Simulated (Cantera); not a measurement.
Adiabatic ignition

An adiabatic, constant-volume homogeneous reactor starts with C₂H₄ : O₂ : N₂ = 1 : 4.69 : 22 (molar parts), equivalence ratio 0.64, at 1250 K and 760 Torr.

Cantera simulation using GRI-Mech 3.0 (53 species, 325 reactions); the numbers are that mechanism's predictions, not measurements. GRI-Mech 3.0 was tuned for natural gas; its chemistry of ethylene as a main component is partial and can be far from experiment.

```csv
t (s),T (K),P (bar),x C₂H₄,x O₂,x CH₂CO,x HO₂,x C₂H₂,x H,x N₂O
8.00e-6,1250,1.01,0.0361,0.169,1.26e-11,1.97e-11,1.49e-8,6.61e-12,<1e-12
2.15e-5,1250,1.01,0.0361,0.169,1.43e-10,2.17e-10,3.99e-8,3.55e-11,<1e-12
5.76e-5,1250,1.01,0.0361,0.169,6.36e-9,9.55e-9,1.07e-7,1.12e-9,<1e-12
0.000155,1251,1.01,0.0359,0.169,7.91e-5,0.000101,5.27e-6,1.76e-5,3.56e-11
0.000415,2585,2.12,<1e-12,0.0624,<1e-12,6.77e-6,<1e-12,0.00152,9.71e-7
0.00111,2610,2.14,<1e-12,0.0608,<1e-12,7.19e-6,<1e-12,0.00116,1.04e-6
0.00299,2602,2.13,<1e-12,0.0586,<1e-12,6.86e-6,<1e-12,0.00112,1.05e-6
0.00803,2594,2.13,<1e-12,0.0563,<1e-12,6.53e-6,<1e-12,0.00108,1.10e-6
0.0215,2591,2.12,<1e-12,0.0557,<1e-12,6.45e-6,<1e-12,0.00106,1.11e-6
0.0578,2591,2.12,<1e-12,0.0557,<1e-12,6.45e-6,<1e-12,0.00106,1.11e-6
0.155,2591,2.12,<1e-12,0.0557,<1e-12,6.45e-6,<1e-12,0.00106,1.11e-6
0.416,2591,2.12,<1e-12,0.0557,<1e-12,6.45e-6,<1e-12,0.00106,1.11e-6
1.12,2591,2.12,<1e-12,0.0557,<1e-12,6.45e-6,<1e-12,0.00106,1.11e-6
3.00,2591,2.12,<1e-12,0.0557,<1e-12,6.45e-6,<1e-12,0.00106,1.11e-6
```
x: mole fraction; the columns are a selection and need not sum to one.

time of steepest temperature rise: 0.196 ms
temperature at 3.00 s: 2591 K
equilibrium temperature: 2591 K
x(C₂H₄) at 3.00 s: <1e-12 (gas-phase equilibrium <1e-12)
x(O₂) at 3.00 s: 0.0557 (gas-phase equilibrium 0.0557)
x(CH₂CO) at 3.00 s: <1e-12 (gas-phase equilibrium <1e-12)
